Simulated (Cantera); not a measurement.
Predominance diagram of Fe at 600 K against the partial pressures of O2 and H2O (log10, bar). Cantera with NASA thermochemical tables; ideal gases at 1 bar, condensed phases pure. Candidates: Fe(α), FeO(s), Fe(OH)2(s), Fe(OH)3(s), Fe2O3(s), Fe3O4(s). Only these pure phases compete in this equilibrium. FeO: taken at fixed stoichiometry.

Which phase is stable at these pairs, and which metal-bearing vapour leads over it? (-30.1, -33.5); (-18.7, -26.1); (-25.8, -3.7); (0, -29.8); (-18.7, -11.2); (-5.7, -22.4); (-17.2, -18.6)


| log p(O2) | log p(H2O) | phase | chief vapour | log p (bar) |
|---|---|---|---|---|
| -30.1 | -33.5 | Fe3O4(s) | Fe | -34.7 |
| -18.7 | -26.1 | Fe2O3(s) | FeO | -40.3 |
| -25.8 | -3.7 | Fe2O3(s) | Fe(OH)2 | -20.2 |
| 0 | -29.8 | Fe2O3(s) | FeO | -44.9 |
| -18.7 | -11.2 | Fe2O3(s) | Fe(OH)2 | -29.5 |
| -5.7 | -22.4 | Fe2O3(s) | FeO | -43.5 |
| -17.2 | -18.6 | Fe2O3(s) | Fe(OH)2 | -37.2 |
